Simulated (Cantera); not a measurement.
Input (Python, Cantera) and output of one run.

```python
import numpy as np
import cantera as ct

gas_names = [...]  # 136 gases of nasa_gas.yaml made of C, H, N, O
cond_names = """
    C(gr) C6H6(L) C7H8(L) C8H18(L),n-octa H2O(s) H2O(L)
""".split()


# ... load() reads the species with a 1 bar reference pressure and builds the phases ...
atoms = {
    'C2H2': {'C': 2, 'H': 2},
    'O2': {'O': 2},
    'N2': {'N': 2},
}
top_T = {'C(gr)': 4500}  # K; cautious upper limits of use, not melting points


# ... equilibrate(T, P, feed) seeds the gas with the atoms and calls Mixture.equilibrate('TP', solver="vcs", rtol=1e-11, max_steps=5000) ...
results = []
feed = {'C2H2': 1, 'O2': 0.016, 'N2': 2.8}  # mol
P = 10000  # Pa
for T in [1275, 1375, 1475, 1575, 1675, 1775, 1875]:
    mix = equilibrate(T, P, feed)
    results.append((T, P, feed, dict(zip(mix.species_names, mix.species_moles))))

top = {s: max(r[3][s] / sum(r[3][g] for g in gas_names) for r in results) for s in gas_names}
cols = sorted((s for s in top if top[s] > 1e-06), key=lambda s: -top[s])[:7]
seen = [c for c in cond_names if any(r[3].get(c, 0) > 1e-12 for r in results)]
print("log10 of partial pressures in bar; condensed amounts in mol")
print(f"{'T/K':>10s}" + "".join(f"{s[:9]:>10s}" for s in cols + seen))
for T, P, feed, n in results:
    ng = sum(n[g] for g in gas_names)
    print(f"{T:10.4g}" + "".join(f"{np.log10(max(n[s] / ng * P / 1e5, 1e-99)):10.3f}" for s in cols)
          + "".join(f"{n.get(c, 0):10.4g}" for c in seen))
```

It prints:

```
log10 of partial pressures in bar; condensed amounts in mol
       T/K        N2        H2        CO       HCN         H       HNC C2H2,acet     C(gr)
      1275    -1.136    -1.584    -3.078    -5.148    -6.924    -7.294    -7.999     1.967
      1375    -1.136    -1.584    -3.078    -4.754    -6.257    -6.719    -7.334     1.967
      1475    -1.136    -1.584    -3.078    -4.414    -5.679    -6.222    -6.760     1.966
      1575    -1.137    -1.584    -3.078    -4.118    -5.173    -5.790    -6.260     1.965
      1675    -1.137    -1.585    -3.078    -3.857    -4.728    -5.409    -5.821     1.962
      1775    -1.137    -1.586    -3.078    -3.627    -4.331    -5.073    -5.433     1.958
      1875    -1.138    -1.588    -3.079    -3.422    -3.977    -4.773    -5.087     1.952
```

These are equilibrium values from Cantera (NASA tables, ideal gas, pure condensed phases), not measurements of a reactor.
